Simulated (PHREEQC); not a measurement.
PHREEQC input (ion-association model, phreeqc.dat):

```
SOLUTION 1
  temp 75
  units mol/kgw
  pH 7 charge
  Cl 0.2151
  Fe(3) 0.0017
  S(6) 0.005335
  Mg 3.5e-05
  Na 0.0106
END
```

Output:

```
Initial solution 1.

-----------------------------Solution composition------------------------------

	Elements           Molality       Moles

	Cl                2.151e-01   2.151e-01
	Fe(3)             1.700e-03   1.700e-03
	Mg                3.500e-05   3.500e-05
	Na                1.060e-02   1.060e-02
	S(6)              5.335e-03   5.335e-03

----------------------------Description of solution----------------------------

                                       pH  =   0.798      Charge balance
                                       pe  =   4.000
    Specific Conductance (µS/cm,  75°C)  = 159662
                        Density (g/cm³)  =   0.97939
                               Volume (L)  =   1.02992
                        Activity of water  =   0.993
                 Ionic strength (mol/kgw)  =   2.214e-01
                       Mass of water (kg)  =   1.000e+00
                 Total alkalinity (eq/kg)  =  -2.134e-01
                       Temperature (°C)  =  75.00
                  Electrical balance (eq)  =   9.292e-12
 Percent error, 100*(Cat-|An|)/(Cat+|An|)  =   0.00
                               Iterations  =  15
                                  Total H  = 1.112225e+02
                                  Total O  = 5.552759e+01

----------------------------Distribution of species----------------------------

                                               Log       Log       Log    mole V
   Species          Molality    Activity  Molality  Activity     Gamma  cm³/mol

   H+              2.050e-01   1.594e-01    -0.688    -0.798    -0.109      0.00
   OH-             1.894e-12   1.278e-12   -11.723   -11.893    -0.171     -3.52
   H2O             5.551e+01   9.926e-01     1.744    -0.003     0.000     18.48
Cl            2.151e-01
   Cl-             2.137e-01   1.462e-01    -0.670    -0.835    -0.165     18.21
   FeCl+2          1.276e-03   3.262e-04    -2.894    -3.487    -0.592     (0)
   FeCl2+          7.709e-05   5.481e-05    -4.113    -4.261    -0.148     (0)
   FeCl3           7.616e-07   8.014e-07    -6.118    -6.096     0.022     (0)
Fe(3)         1.700e-03
   FeCl+2          1.276e-03   3.262e-04    -2.894    -3.487    -0.592     (0)
   Fe+3            1.834e-04   1.901e-05    -3.737    -4.721    -0.984     (0)
   FeCl2+          7.709e-05   5.481e-05    -4.113    -4.261    -0.148     (0)
   FeHSO4+2        7.633e-05   2.042e-05    -4.117    -4.690    -0.573     (0)
   FeSO4+          4.884e-05   3.473e-05    -4.311    -4.459    -0.148     (0)
   FeOH+2          3.720e-05   9.509e-06    -4.429    -5.022    -0.592     (0)
   FeCl3           7.616e-07   8.014e-07    -6.118    -6.096     0.022     (0)
   Fe(OH)2+        1.383e-07   9.949e-08    -6.859    -7.002    -0.143     (0)
   Fe2(OH)2+4      8.089e-08   4.147e-10    -7.092    -9.382    -2.290     (0)
   Fe(SO4)2-       8.065e-08   5.800e-08    -7.093    -7.237    -0.143     (0)
   Fe3(OH)4+5      6.281e-13   1.658e-16   -12.202   -15.780    -3.578     (0)
   Fe(OH)3         4.904e-13   5.161e-13   -12.309   -12.287     0.022     (0)
   Fe(OH)4-        2.278e-20   1.639e-20   -19.642   -19.785    -0.143     (0)
H(0)          2.231e-13
   H2              1.116e-13   1.174e-13   -12.953   -12.930     0.022     28.58
Mg            3.500e-05
   Mg+2            3.455e-05   1.036e-05    -4.462    -4.985    -0.523    -22.46
   MgSO4           4.491e-07   4.726e-07    -6.348    -6.325     0.022      6.94
   MgOH+           1.513e-14   1.120e-14   -13.820   -13.951    -0.131     (0)
Na            1.060e-02
   Na+             1.060e-02   7.622e-03    -1.975    -2.118    -0.143      0.53
   NaSO4-          4.499e-06   3.236e-06    -5.347    -5.490    -0.143     14.49
   NaOH            9.259e-25   9.743e-25   -24.033   -24.011     0.022     (0)
O(0)          0.000e+00
   O2              0.000e+00   0.000e+00   -52.729   -52.707     0.022     32.99
S(6)          5.335e-03
   HSO4-           4.947e-03   3.558e-03    -2.306    -2.449    -0.143     41.97
   SO4-2           2.579e-04   6.458e-05    -3.589    -4.190    -0.601     18.01
   FeHSO4+2        7.633e-05   2.042e-05    -4.117    -4.690    -0.573     (0)
   FeSO4+          4.884e-05   3.473e-05    -4.311    -4.459    -0.148     (0)
   NaSO4-          4.499e-06   3.236e-06    -5.347    -5.490    -0.143     14.49
   MgSO4           4.491e-07   4.726e-07    -6.348    -6.325     0.022      6.94
   Fe(SO4)2-       8.065e-08   5.800e-08    -7.093    -7.237    -0.143     (0)

------------------------------Saturation indices-------------------------------

  Phase               SI** log IAP   log K(348 K,   1 atm)

  Fe(OH)3(a)       -7.23     -2.34    4.89  Fe(OH)3
  Goethite          0.19     -2.33   -2.52  FeOOH
  H2(g)            -9.80    -12.93   -3.13  H2
  H2O(g)           -0.43     -0.00    0.42  H2O
  Halite           -4.56     -2.95    1.60  NaCl
  Hematite          2.59     -4.67   -7.26  Fe2O3
  O2(g)           -49.61    -52.71   -3.10  O2

**For a gas, SI = log10(fugacity). Fugacity = pressure * phi / 1 atm.
  For ideal gases, phi = 1.
```

This is a speciation only: nothing precipitates in the calculation. Examples of supersaturated solids here: Hematite (slow to form), Goethite (slow to form). Others may be too. Complexes and solids missing from the database can't appear. Away from 25 °C the constants follow the database's enthalpies or fits; those with neither stay at their 25 °C values. Rows of some solids may be left out of the saturation table. The pe isn't typed and stays at its default of 4, so the indices of metals, sulfur and redox gases mean little. Solids whose constants lack an enthalpy keep their 25 °C log K in the table.
